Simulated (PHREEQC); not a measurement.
Part of a PHREEQC output (ion-association model, phreeqc.dat) (species under 1e-09 mol/kgw left out):

```
Initial solution 1.

-----------------------------Solution composition------------------------------

	Elements           Molality       Moles

	F                 3.060e-02   3.060e-02
	Na                1.600e-03   1.600e-03

----------------------------Description of solution----------------------------

                                       pH  =   2.445      Charge balance
                                       pe  =   4.000
    Specific Conductance (µS/cm,  25°C)  = 1609
                        Density (g/cm³)  =   0.99738
                               Volume (L)  =   1.00328
                        Activity of water  =   0.999
                 Ionic strength (mol/kgw)  =   5.447e-03
                       Mass of water (kg)  =   1.000e+00
                 Total alkalinity (eq/kg)  =  -2.900e-02
                       Temperature (°C)  =  25.00
                  Electrical balance (eq)  =  -4.210e-16
 Percent error, 100*(Cat-|An|)/(Cat+|An|)  =  -0.00
                               Iterations  =   8
                                  Total H  = 1.110414e+02
                                  Total O  = 5.550622e+01

----------------------------Distribution of species----------------------------

                                               Log       Log       Log    mole V
   Species          Molality    Activity  Molality  Activity     Gamma  cm³/mol

   H+              3.851e-03   3.586e-03    -2.414    -2.445    -0.031      0.00
   H2O             5.551e+01   9.994e-01     1.744    -0.000     0.000     18.07
F             3.060e-02
   HF              2.468e-02   2.471e-02    -1.608    -1.607     0.001     12.50
   F-              4.976e-03   4.594e-03    -2.303    -2.338    -0.035     -1.28
   HF2-            4.712e-04   4.355e-04    -3.327    -3.361    -0.034     22.10
   NaF             3.898e-06   3.903e-06    -5.409    -5.409     0.001      7.26
Na            1.600e-03
   Na+             1.596e-03   1.477e-03    -2.797    -2.831    -0.034     -1.42
   NaF             3.898e-06   3.903e-06    -5.409    -5.409     0.001      7.26

------------------------------Saturation indices-------------------------------

  Phase               SI** log IAP   log K(298 K,   1 atm)

  H2(g)           -12.94    -16.04   -3.10  H2
  H2O(g)           -1.50     -0.00    1.50  H2O
  O2(g)           -57.41    -60.30   -2.89  O2

**For a gas, SI = log10(fugacity). Fugacity = pressure * phi / 1 atm.
  For ideal gases, phi = 1.
```

Q: What share of the F does its main species hold, and what mean charge does dissolved F carry?

A: HF holds 81 % of the F; over all its species the charge per F is -0.18.

This is a speciation only: nothing precipitates in the calculation. Rows of some solids may be left out of the saturation table. The pe isn't typed and stays at its default of 4, so the indices of metals, sulfur and redox gases mean little. The printed conductance leaves out ions that have no diffusion coefficient in the database.
